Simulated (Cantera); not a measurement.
A Cantera script and what it prints.

```python
import numpy as np
import cantera as ct

gas_names = """
    HI H2 O3
""".split()
cond_names = """
    MgO2H2(s) MgI2(s) MgI2(L)
""".split()


# ... load() reads the species with a 1 bar reference pressure and builds the phases ...
species = {s.name: s for s in load("nasa_gas.yaml", gas_names) + load("nasa_condensed.yaml", cond_names)}
# Each term lists the table entries of one substance; the one whose range holds T is used.
reactions = {
    '6 HI(g) + 3 Mg(OH)2 = 6 H2(g) + 3 MgI2 + 2 O3(g)':
        [(-6, ['HI']), (-3, ['MgO2H2(s)']), (6, ['H2']), (3, ['MgI2(s)', 'MgI2(L)']), (2, ['O3'])],
}


def pick(names, T):
    return next(species[n] for n in names if species[n].thermo.min_temp <= T <= species[n].thermo.max_temp)


results = []
for label, terms in reactions.items():
    print(label)
    print("     T/K   dH/kJ  dS/(J/K)   dG/kJ   log10 K")
    for T in [300, 598, 648, 698, 748, 798, 848, 898, 948, 998]:
        used = [(nu, pick(names, T)) for nu, names in terms]
        dH = sum(nu * s.thermo.h(T) for nu, s in used) / 1e6
        dS = sum(nu * s.thermo.s(T) for nu, s in used) / 1e3
        dG = dH - T * dS / 1e3
        logK = -dG * 1e6 / (ct.gas_constant * T * np.log(10))
        results.append((label, T, dH, dS, dG, logK, [s.name for _, s in used]))
        print(f"{T:8g} {dH:8.1f} {dS:8.1f} {dG:8.1f} {logK:8.2f}")
```

Result:

```
6 HI(g) + 3 Mg(OH)2 = 6 H2(g) + 3 MgI2 + 2 O3(g)
     T/K   dH/kJ  dS/(J/K)   dG/kJ   log10 K
     300   1798.8    222.4   1732.1  -301.57
     598   1811.8    254.1   1659.9  -144.98
     648   1813.3    256.4   1647.1  -132.77
     698   1814.6    258.4   1634.2  -122.29
     748   1815.8    260.1   1621.3  -113.21
     798   1817.0    261.6   1608.2  -105.27
     848   1818.0    262.9   1595.1   -98.25
     898   1819.0    264.0   1581.9   -92.02
     948   1909.3    363.5   1564.7   -86.21
     998   1911.9    366.2   1546.5   -80.94
```

Cantera with NASA thermochemical tables; ideal gases at 1 bar, condensed phases pure. Condensed species are held in their standard states even where they would react or evaporate.
